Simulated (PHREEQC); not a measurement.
0.15 g of hydrous ferric oxide (600 m²/g; 0.2 weak and 0.005 strong sites per Fe, Dzombak-Morel constants, diffuse double layer) in 1 kg of water with 0.001 mol/kgw of an inert sodium salt and 0.00025 mol BaCl2 and 0.001 mol CuSO4, at 25 °C; the pH is set by adding NaOH or the inert anion's acid. Oxygen is held at 0.21 atm. CO2 from the air is kept out. Nothing may precipitate in this run.

Model: ion-association model, wateq4f.dat, run in PHREEQC.

| pH | Ba sorbed (%) | S sorbed (%) | Cu sorbed (%) |
|---|---|---|---|
| 3 | 0.0 | 16.2 | 0.0 |
| 3.5 | 0.0 | 16.2 | 0.2 |
| 4 | 0.0 | 16.1 | 0.9 |
| 4.5 | 0.0 | 15.5 | 2.9 |
| 5 | 0.0 | 14.1 | 11.1 |
| 5.5 | 0.0 | 12.1 | 19.7 |
| 6 | 0.0 | 10.8 | 22.8 |
| 6.5 | 0.0 | 10.3 | 23.7 |
| 7 | 0.0 | 10.1 | 23.8 |
| 7.5 | 0.0 | 9.6 | 23.3 |
| 8 | 0.0 | 7.5 | 21.9 |
| 8.5 | 0.0 | 3.4 | 19.3 |
| 9 | 0.0 | 0.6 | 17.5 |

Along this series the solution becomes supersaturated in solids that the run did not let form, among them Barite, Cu(OH)2, Brochantite, Antlerite, Atacamite. Species that the database lacks are ignored. The database's constant for dissolved Cu(OH)2 is higher than later reviews accept. The oxide is taken as insoluble; below pH 4 it would dissolve.
